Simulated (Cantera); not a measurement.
Source: NASA polynomial tables (part measured, part estimated), evaluated in Cantera. Values are per mole of reaction as written; species without (g) are pure solids or liquids, kept so even where they would boil at 1 bar.

NO(g) + 2 SiCl2(g) + N(g) ⇌ Si2N2O + 4 Cl(g)

| T (K) | ΔH° (kJ) | ΔS° (J/K) | ΔG° (kJ) | log10 K |
|---|---|---|---|---|
| 1250 | -657.7 | -178.0 | -435.2 | 18.18 |
| 1275 | … | … | … | … |
| 1300 | -655.7 | -176.4 | -426.3 | 17.13 |
| 1325 | -654.7 | -175.7 | -421.9 | 16.63 |
| 1350 | … | … | … | … |
| 1375 | -652.7 | -174.2 | -413.2 | 15.70 |
| 1400 | -651.6 | -173.4 | -408.8 | 15.25 |
| 1425 | -650.6 | -172.7 | -404.5 | 14.83 |

**Question.** Fill in the missing entries.

**Answer.** 
- 1275, ΔH° (kJ): -656.7
- 1275, ΔS° (J/K): -177.2
- 1275, ΔG° (kJ): -430.7
- 1275, log10 K: 17.65
- 1350, ΔH° (kJ): -653.7
- 1350, ΔS° (J/K): -174.9
- 1350, ΔG° (kJ): -417.5
- 1350, log10 K: 16.16
